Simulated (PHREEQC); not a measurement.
Part of a PHREEQC output (ion-association model, phreeqc.dat) (species under 1e-09 mol/kgw left out):

```
Initial solution 1.

-----------------------------Solution composition------------------------------

	Elements           Molality       Moles

	Cl                7.600e-05   7.600e-05
	K                 1.800e-02   1.800e-02
	Na                1.036e-03   1.036e-03
	P                 1.800e-02   1.800e-02
	S(6)              4.800e-04   4.800e-04

----------------------------Description of solution----------------------------

                                       pH  =   4.662      Charge balance
                                       pe  =   4.000
    Specific Conductance (µS/cm,  45°C)  = 2746
                        Density (g/cm³)  =   0.99195
                               Volume (L)  =   1.01066
                        Activity of water  =   0.999
                 Ionic strength (mol/kgw)  =   1.953e-02
                       Mass of water (kg)  =   1.000e+00
                 Total alkalinity (eq/kg)  =  -4.828e-12
                       Temperature (°C)  =  45.00
                  Electrical balance (eq)  =   1.424e-11
 Percent error, 100*(Cat-|An|)/(Cat+|An|)  =   0.00
                               Iterations  =   9
                                  Total H  = 1.110484e+02
                                  Total O  = 5.558014e+01

----------------------------Distribution of species----------------------------

                                               Log       Log       Log    mole V
   Species          Molality    Activity  Molality  Activity     Gamma  cm³/mol

   H+              2.454e-05   2.176e-05    -4.610    -4.662    -0.052      0.00
   OH-             2.145e-09   1.853e-09    -8.669    -8.732    -0.064     -3.63
   H2O             5.551e+01   9.994e-01     1.744    -0.000     0.000     18.19
Cl            7.600e-05
   Cl-             7.600e-05   6.574e-05    -4.119    -4.182    -0.063     18.40
K             1.800e-02
   K+              1.796e-02   1.552e-02    -1.746    -1.809    -0.063      9.60
   KSO4-           4.322e-05   3.771e-05    -4.364    -4.424    -0.059     34.46
   KHPO4-          1.712e-06   1.494e-06    -5.767    -5.826    -0.059     37.06
Na            1.036e-03
   Na+             1.034e-03   8.997e-04    -2.985    -3.046    -0.061     -0.52
   NaSO4-          1.451e-06   1.266e-06    -5.838    -5.897    -0.059     13.70
   NaHPO4-         9.924e-08   8.660e-08    -7.003    -7.062    -0.059     34.76
P             1.800e-02
   H2PO4-          1.785e-02   1.558e-02    -1.748    -1.808    -0.059     32.83
   HPO4-2          8.582e-05   4.937e-05    -4.066    -4.307    -0.240      6.25
   H3PO4           6.212e-05   6.240e-05    -4.207    -4.205     0.002     48.25
   KHPO4-          1.712e-06   1.494e-06    -5.767    -5.826    -0.059     37.06
   NaHPO4-         9.924e-08   8.660e-08    -7.003    -7.062    -0.059     34.76
S(6)          4.800e-04
   SO4-2           4.344e-04   2.494e-04    -3.362    -3.603    -0.241     16.46
   KSO4-           4.322e-05   3.771e-05    -4.364    -4.424    -0.059     34.46
   NaSO4-          1.451e-06   1.266e-06    -5.838    -5.897    -0.059     13.70
   HSO4-           9.721e-07   8.432e-07    -6.012    -6.074    -0.062     41.28

------------------------------Saturation indices-------------------------------

  Phase               SI** log IAP   log K(318 K,   1 atm)

  H2(g)           -17.42    -20.56   -3.13  H2
  H2O(g)           -1.03     -0.00    1.03  H2O
  Halite           -8.81     -7.23    1.59  NaCl
  O2(g)           -42.21    -45.22   -3.01  O2
  Sylvite          -6.98     -5.99    0.99  KCl

**For a gas, SI = log10(fugacity). Fugacity = pressure * phi / 1 atm.
  For ideal gases, phi = 1.
```

Question: What share of the S does its main species hold, and what mean charge does dissolved S carry?

Answer: SO4-2 holds 90 % of the S; over all its species the charge per S is -1.90.

No solid was allowed to form. Complexes and solids missing from the database can't appear. Away from 25 °C the constants follow the database's enthalpies or fits; those with neither stay at their 25 °C values. Rows of some solids may be left out of the saturation table. The pe isn't typed and stays at its default of 4, so the indices of metals, sulfur and redox gases mean little. Solids whose constants lack an enthalpy keep their 25 °C log K in the table.
